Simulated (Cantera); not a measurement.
**Si + Br2 + N2 (chemical vapour transport)**

Charge: 1 mol Si, a varied amount of Br2, 0.24 mol N2, at 775 °C and 7.50 Torr.

Cantera equilibrium calculation (NASA polynomials, part measured and part estimated; ideal gas, pure solids and liquids). Candidate condensed phases: Br2, Si, Si3N4; 13 gas species. N2 is the only nitrogen source here; it is nearly inert below about 1500 K, so the nitride shown seldom forms there in practice. Mutual solubility and eutectic melting of coexisting phases are not modelled. The tables' values for SiBr3 are old estimates; treat these amounts as uncertain. Equilibrium is a limit: real reactors are often held back by kinetics, nucleation or transport.

From 0.088 mol Br2 to 1.2 mol Br2 the condensed part is Si(s) + Si3N4(s). At 1.4 mol Br2 the condensed part is Si3N4(s). The main Si-bearing gas is SiBr4 throughout. The share of Si in condensed phases is highest at 0.088 mol Br2 (95.5 %) and lowest at 1.4 mol Br2 (30.0 %).

| n(Br2) (mol) | log p SiBr4 | log p N2 | log p SiBr2 | log p SiBr3 | log p Br | log p Br2 | log p SiBr | n Si(s) | n Si3N4(s) |
|---|---|---|---|---|---|---|---|---|---|
| 0.088 | -2.02 | -9.89 | -3.41 | -3.83 | -6.80 | -9.58 | -10.29 | 0.595 | 0.120 |
| 0.23 | -2.02 | -9.89 | -3.41 | -3.83 | -6.80 | -9.58 | -10.29 | 0.522 | 0.120 |
| 0.37 | -2.02 | -9.89 | -3.41 | -3.83 | -6.80 | -9.58 | -10.29 | 0.451 | 0.120 |
| 0.52 | -2.02 | -9.89 | -3.41 | -3.83 | -6.80 | -9.58 | -10.29 | 0.374 | 0.120 |
| 0.66 | -2.02 | -9.89 | -3.41 | -3.83 | -6.80 | -9.58 | -10.29 | 0.302 | 0.120 |
| 0.8 | -2.02 | -9.89 | -3.41 | -3.83 | -6.80 | -9.58 | -10.29 | 0.230 | 0.120 |
| 0.94 | -2.02 | -9.89 | -3.41 | -3.83 | -6.80 | -9.58 | -10.29 | 0.159 | 0.120 |
| 1.1 | -2.02 | -9.89 | -3.41 | -3.83 | -6.80 | -9.58 | -10.29 | 0.0769 | 0.120 |
| 1.2 | -2.02 | -9.89 | -3.41 | -3.83 | -6.80 | -9.58 | -10.29 | 0.0257 | 0.120 |
| 1.4 | -2.02 | -3.27 | -5.62 | -4.94 | -5.69 | -7.37 | -13.61 | 0 | 0.0999 |
log p: log10 of the partial pressure in bar; n: condensed amount in mol.
